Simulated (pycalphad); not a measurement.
CALPHAD calculation (pycalphad, COST 507 light-alloy database (1999)), 1 atm. The database dates from 1999; later assessments differ in places, in temperatures and in the compounds included. Kinetics are ignored, which matters at the lower temperatures.

Molar enthalpy of Si-82.3Ti (at.%) in equilibrium (SER reference):

```json
[
 {"T (K)": "2600", "H (kJ/mol)": "67.82", "phases": "LIQUID"},
 {"T (K)": "2450", "H (kJ/mol)": "61.39", "phases": "LIQUID"},
 {"T (K)": "2300", "H (kJ/mol)": "54.95", "phases": "LIQUID"},
 {"T (K)": "2150", "H (kJ/mol)": "48.51", "phases": "LIQUID"},
 {"T (K)": "2000", "H (kJ/mol)": "42.08", "phases": "LIQUID"},
 {"T (K)": "1925", "H (kJ/mol)": "38.86", "phases": "LIQUID"},
 {"T (K)": "1850", "H (kJ/mol)": "35.65", "phases": "LIQUID"},
 {"T (K)": "1700", "H (kJ/mol)": "25.70", "phases": "LIQUID + SI3TI5"},
 {"T (K)": "1550", "H (kJ/mol)": "6.20", "phases": "BCC_A2 + SI3TI5"},
 {"T (K)": "1475", "H (kJ/mol)": "3.62", "phases": "BCC_A2 + SI3TI5"},
 {"T (K)": "1400", "H (kJ/mol)": "-0.79", "phases": "SITI3 + BCC_A2"},
 {"T (K)": "1250", "H (kJ/mol)": "-5.90", "phases": "SITI3 + BCC_A2"},
 {"T (K)": "1100", "H (kJ/mol)": "-12.19", "phases": "SITI3 + HCP_A3"},
 {"T (K)": "950", "H (kJ/mol)": "-16.98", "phases": "SITI3 + HCP_A3"},
 {"T (K)": "800", "H (kJ/mol)": "-21.57", "phases": "SITI3 + HCP_A3"},
 {"T (K)": "650", "H (kJ/mol)": "-25.97", "phases": "SITI3 + HCP_A3"},
 {"T (K)": "500", "H (kJ/mol)": "-30.17", "phases": "SITI3 + HCP_A3"}
]
```

Cooling from 1850 K to 1550 K, across the freezing range, releases 29.4 kJ/mol, or 664 J/g. The slope is 43 J/(mol K) in the liquid and 34 J/(mol K) just below the solidus, where it includes any heat of precipitation. Liquidus 1829 K, solidus 1613 K. Changes were sought between steps of 75 K, so a narrower field can be missed.

Database names, with the compositions (at.%) that they take in these runs: SI3TI5: Ti 64 Si 36; SITI3: Ti 75 Si 25. BCC_A2 is bcc; HCP_A3 is hcp.
